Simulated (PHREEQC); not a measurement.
Part of a PHREEQC output (ion-association model, wateq4f.dat) (species under 1e-09 mol/kgw left out):

```
Initial solution 1.

-----------------------------Solution composition------------------------------

	Elements           Molality       Moles

	Cl                1.060e-02   1.060e-02
	N(5)              5.000e-02   5.000e-02
	Na                7.200e-03   7.200e-03
	Pb                1.700e-03   1.700e-03
	Zn                2.500e-02   2.500e-02

----------------------------Description of solution----------------------------

                                       pH  =   5.308      Charge balance
                                       pe  =   4.000
                        Activity of water  =   0.998
                 Ionic strength (mol/kgw)  =   8.570e-02
                       Mass of water (kg)  =   1.000e+00
                 Total alkalinity (eq/kg)  =   1.105e-17
                       Temperature (°C)  =  25.00
                  Electrical balance (eq)  =   1.465e-16
 Percent error, 100*(Cat-|An|)/(Cat+|An|)  =   0.00
                               Iterations  =   7
                                  Total H  = 1.110124e+02
                                  Total O  = 5.565622e+01

----------------------------Distribution of species----------------------------

                                               Log       Log       Log    mole V
   Species          Molality    Activity  Molality  Activity     Gamma  cm³/mol

   H+              5.921e-06   4.925e-06    -5.228    -5.308    -0.080      0.00
   OH-             2.625e-09   2.030e-09    -8.581    -8.693    -0.112     (0)
   H2O             5.551e+01   9.984e-01     1.744    -0.001     0.000     18.07
Cl            1.060e-02
   Cl-             1.013e-02   7.855e-03    -1.994    -2.105    -0.110     (0)
   ZnCl+           2.801e-04   2.185e-04    -3.553    -3.661    -0.108     (0)
   PbCl+           1.826e-04   1.443e-04    -3.738    -3.841    -0.102     (0)
   ZnCl2           1.762e-06   1.797e-06    -5.754    -5.745     0.009     (0)
   PbCl2           1.761e-06   1.796e-06    -5.754    -5.746     0.009     (0)
   ZnOHCl          5.343e-07   5.449e-07    -6.272    -6.264     0.009     (0)
   ZnCl3-          2.030e-08   1.584e-08    -7.692    -7.800    -0.108     (0)
   PbCl3-          1.419e-08   1.121e-08    -7.848    -7.951    -0.102     (0)
N(5)          5.000e-02
   NO3-            4.967e-02   3.804e-02    -1.304    -1.420    -0.116     (0)
   PbNO3+          3.285e-04   2.595e-04    -3.483    -3.586    -0.102     (0)
Na            7.200e-03
   Na+             7.200e-03   5.701e-03    -2.143    -2.244    -0.101     (0)
Pb            1.700e-03
   Pb+2            1.184e-03   4.613e-04    -2.926    -3.336    -0.410     (0)
   PbNO3+          3.285e-04   2.595e-04    -3.483    -3.586    -0.102     (0)
   PbCl+           1.826e-04   1.443e-04    -3.738    -3.841    -0.102     (0)
   PbOH+           2.308e-06   1.824e-06    -5.637    -5.739    -0.102     (0)
   PbCl2           1.761e-06   1.796e-06    -5.754    -5.746     0.009     (0)
   Pb2OH+3         1.572e-07   1.883e-08    -6.804    -7.725    -0.921     (0)
   PbCl3-          1.419e-08   1.121e-08    -7.848    -7.951    -0.102     (0)
Zn            2.500e-02
   Zn+2            2.471e-02   1.033e-02    -1.607    -1.986    -0.379     (0)
   ZnCl+           2.801e-04   2.185e-04    -3.553    -3.661    -0.108     (0)
   ZnOH+           2.908e-06   2.297e-06    -5.536    -5.639    -0.102     (0)
   ZnCl2           1.762e-06   1.797e-06    -5.754    -5.745     0.009     (0)
   ZnOHCl          5.343e-07   5.449e-07    -6.272    -6.264     0.009     (0)
   ZnCl3-          2.030e-08   1.584e-08    -7.692    -7.800    -0.108     (0)
   Zn(OH)2         5.243e-09   5.347e-09    -8.280    -8.272     0.009     (0)

------------------------------Saturation indices-------------------------------

  Phase               SI** log IAP   log K(298 K,   1 atm)

  Cotunnite        -2.78     -7.55   -4.77  PbCl2
  H2(g)           -18.62    -21.77   -3.15  H2
  H2O(g)           -1.51     -0.00    1.51  H2O
  Halite           -5.93     -4.35    1.58  NaCl
  Litharge         -5.44      7.28   12.72  PbO
  Massicot         -5.63      7.28   12.91  PbO
  Minium          -33.24     40.45   73.69  Pb3O4
  O2(g)           -45.96    -48.85   -2.89  O2
  Pb(OH)2          -0.87      7.28    8.15  Pb(OH)2
  Pb2O(OH)2       -11.64     14.56   26.20  PbO:Pb(OH)2
  Pb2O3           -27.87     33.17   61.04  Pb2O3
  PbMetal         -15.61    -11.34    4.27  Pb
  PbO:0.3H2O       -5.70      7.28   12.98  PbO:0.33H2O
  Plattnerite     -23.41     25.89   49.30  PbO2
  Zincite(c)       -2.51      8.63   11.14  ZnO
  Zn(NO3)2:6H2O    -8.27     -4.83    3.44  Zn(NO3)2:6H2O
  Zn(OH)2-a        -3.82      8.63   12.45  Zn(OH)2
  Zn(OH)2-b        -3.12      8.63   11.75  Zn(OH)2
  Zn(OH)2-c        -3.57      8.63   12.20  Zn(OH)2
  Zn(OH)2-e        -2.87      8.63   11.50  Zn(OH)2
  Zn(OH)2-g        -3.08      8.63   11.71  Zn(OH)2
  Zn2(OH)3Cl       -5.36      9.84   15.20  Zn2(OH)3Cl
  Zn5(OH)8Cl2     -10.18     28.32   38.50  Zn5(OH)8Cl2
  ZnCl2           -13.23     -6.20    7.03  ZnCl2
  ZnMetal         -35.74     -9.99   25.76  Zn
  ZnO(a)           -2.68      8.63   11.31  ZnO

**For a gas, SI = log10(fugacity). Fugacity = pressure * phi / 1 atm.
  For ideal gases, phi = 1.
```

What share of the Zn does its main species hold, and what mean charge does dissolved Zn carry?

Zn+2 holds 99 % of the Zn; over all its species the charge per Zn is 1.99.

This is a speciation only: nothing precipitates in the calculation. Rows of some solids may be left out of the saturation table. The pe isn't typed and stays at its default of 4, so the indices of metals, sulfur and redox gases mean little.
